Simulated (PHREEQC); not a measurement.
PHREEQC input (ion-association model, wateq4f.dat):

```
SOLUTION_MASTER_SPECIES
  An  An-  0  An  62.0  # stands for a non-complexing anion
SOLUTION_SPECIES
  An- = An-
    -log_k 0
    -gamma 3.0 0
PHASES
  Fix_H+
    H+ = H+
    -log_k 0
SOLUTION 1
  temp 25
  units mmol/kgw
  pH 7 charge
  Cl 12.26
  Cd 6
  Ca 0.13
  F 0.026
  Na 10.026
  An 10
END
SELECTED_OUTPUT 1
  -reset false
  -pH true
  -pe true
  -ionic_strength true
  -water true
  -totals Ca Cd Cl F Na
  -molalities Hfo_wOH Hfo_wOH2+ Hfo_wO- Hfo_sOH Hfo_sOH2+ Hfo_sO- Hfo_wF Hfo_wOHF- Hfo_sOCd+ Hfo_wOCd+
    Hfo_sOHCa+2 Hfo_wOCa+
  -saturation_indices Fluorite Portlandite Cd(OH)2 CdOHCl Halite CdF2
USER_PUNCH 1
  -headings sigma psi
  10 PUNCH EDL("sigma", "Hfo"), EDL("psi", "Hfo")
PRINT
  -reset false
USE solution 1
SURFACE 1
  Hfo_wOH 0.0105618 600 4.7
  Hfo_sOH 0.000264045
EQUILIBRIUM_PHASES 1
  Fix_H+ -3 HAn 10
    -force_equality true
  O2(g) -0.68 10
END
# ... the last block is repeated for the other 16 points of pH, with NaOH or the acid as the point needs
```

Selected output (columns that matter, 13 of 17 rows; pH added in front):

```
pH	mu	Ca	Cd	Cl	F	Na	si_Fluorite	si_Portlandite	si_Cd(OH)2	si_CdOHCl	si_Halite	si_CdF2	sigma	psi
3	0.030512	0.00013	0.0059999	0.01226	2.1577e-07	0.010026	-7.7567	-20.959	-10.338	-5.2745	-5.718	-13.906	0.34867	0.18128
3.5	0.029242	0.00013	0.0059993	0.01226	1.4939e-07	0.010026	-7.6611	-19.954	-9.3347	-4.7706	-5.7161	-13.811	0.31732	0.17754
4.5	0.027166	0.00013	0.0059592	0.01226	2.1202e-07	0.010026	-7.0946	-17.947	-7.3323	-3.7665	-5.7125	-13.25	0.20726	0.1576
5	0.026034	0.00012999	0.0058445	0.01226	3.4581e-07	0.010026	-6.6402	-16.943	-6.3381	-3.2702	-5.7092	-12.806	0.15197	0.14284
5.5	0.025047	0.00012999	0.0057208	0.01226	6.378e-07	0.010026	-6.0949	-15.939	-5.3453	-2.775	-5.7059	-12.271	0.10669	0.12584
6.5	0.02278	0.00012993	0.004559	0.01226	2.3395e-06	0.011328	-4.9449	-13.93	-3.4434	-1.8556	-5.6329	-11.228	0.053308	0.093607
7	0.022445	0.00012978	0.0031226	0.012259	3.8871e-06	0.014432	-4.4975	-12.929	-2.615	-1.5067	-5.5068	-10.953	0.045524	0.086331
7.5	0.022191	0.00012947	0.001876	0.012258	6.8403e-06	0.017093	-4.0021	-11.929	-1.8443	-1.2178	-5.4149	-10.687	0.040032	0.080491
8.5	0.022057	0.00012777	0.0006127	0.012258	1.8388e-05	0.019964	-3.1443	-9.9342	-0.3578	-0.713	-5.329	-10.338	0.029595	0.066801
9	0.022057	0.00012621	0.00041055	0.012258	2.2804e-05	0.020527	-2.962	-8.9396	0.4213	-0.4313	-5.3143	-10.371	0.025684	0.060646
9.5	0.022058	0.00012406	0.00034418	0.012258	2.4858e-05	0.020851	-2.8944	-7.9472	1.2224	-0.1299	-5.3073	-10.494	0.022442	0.055036
10.5	0.022332	0.00010892	0.00042055	0.012258	2.5872e-05	0.021631	-2.9189	-6.0062	2.606	0.2509	-5.2944	-11.076	0.013945	0.037461
11	0.023195	8.0012e-05	0.00052876	0.012258	2.5955e-05	0.022753	-3.0591	-5.147	3.0809	0.2258	-5.2734	-11.601	0.0080472	0.022423
```

Along this series the solution becomes supersaturated in solids that the run did not let form, among them Cd(OH)2, CdOHCl. Species that the database lacks are ignored. The oxide is taken as insoluble; below pH 4 it would dissolve.
